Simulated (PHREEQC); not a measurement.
PHREEQC input (ion-association model, phreeqc.dat):

```
SOLUTION 1
  temp 20
  units mol/kgw
  pH 7 charge
  N(5) 0.21124
  Na 0.21
  Cl 0.0007
  Li 0.0007
  Ca 0.00062
END
```

Output:

```
Initial solution 1.

-----------------------------Solution composition------------------------------

	Elements           Molality       Moles

	Ca                6.200e-04   6.200e-04
	Cl                7.000e-04   7.000e-04
	Li                7.000e-04   7.000e-04
	N(5)              2.112e-01   2.112e-01
	Na                2.100e-01   2.100e-01

----------------------------Description of solution----------------------------

                                       pH  =   7.056      Charge balance
                                       pe  =   4.000
    Specific Conductance (µS/cm,  20°C)  = 17938
                        Density (g/cm³)  =   1.01014
                               Volume (L)  =   1.00776
                        Activity of water  =   0.993
                 Ionic strength (mol/kgw)  =   2.126e-01
                       Mass of water (kg)  =   1.000e+00
                 Total alkalinity (eq/kg)  =  -2.944e-17
                       Temperature (°C)  =  20.00
                  Electrical balance (eq)  =  -1.255e-11
 Percent error, 100*(Cat-|An|)/(Cat+|An|)  =  -0.00
                               Iterations  =   4
                                  Total H  = 1.110124e+02
                                  Total O  = 5.613994e+01

----------------------------Distribution of species----------------------------

                                               Log       Log       Log    mole V
   Species          Molality    Activity  Molality  Activity     Gamma  cm³/mol

   H+              1.104e-07   8.790e-08    -6.957    -7.056    -0.099      0.00
   OH-             1.099e-07   7.732e-08    -6.959    -7.112    -0.153     -3.71
   H2O             5.551e+01   9.928e-01     1.744    -0.003     0.000     18.05
Ca            6.200e-04
   Ca+2            6.200e-04   1.978e-04    -3.208    -3.704    -0.496    -17.30
   CaOH+           4.970e-10   3.707e-10    -9.304    -9.431    -0.127     (0)
Cl            7.000e-04
   Cl-             7.000e-04   4.990e-04    -3.155    -3.302    -0.147     18.29
H(0)          1.096e-25
   H2              5.479e-26   5.754e-26   -25.261   -25.240     0.021     28.61
Li            7.000e-04
   Li+             7.000e-04   5.282e-04    -3.155    -3.277    -0.122     -0.89
N(5)          2.112e-01
   NO3-            2.112e-01   1.460e-01    -0.675    -0.836    -0.160     29.39
Na            2.100e-01
   Na+             2.100e-01   1.568e-01    -0.678    -0.805    -0.127     -1.18
   NaOH            1.155e-18   1.213e-18   -17.938   -17.916     0.021     (0)
O(0)          0.000e+00
   O2              0.000e+00   0.000e+00   -43.569   -43.547     0.021     29.98

------------------------------Saturation indices-------------------------------

  Phase               SI** log IAP   log K(293 K,   1 atm)

  H2(g)           -22.15    -25.24   -3.09  H2
  H2O(g)           -1.64     -0.00    1.63  H2O
  Halite           -5.67     -4.11    1.57  NaCl
  O2(g)           -40.69    -43.55   -2.85  O2

**For a gas, SI = log10(fugacity). Fugacity = pressure * phi / 1 atm.
  For ideal gases, phi = 1.
```

Precipitation was switched off in this run. Species that the database lacks are ignored. Rows of some solids may be left out of the saturation table. The pe isn't typed and stays at its default of 4, so the indices of metals, sulfur and redox gases mean little.
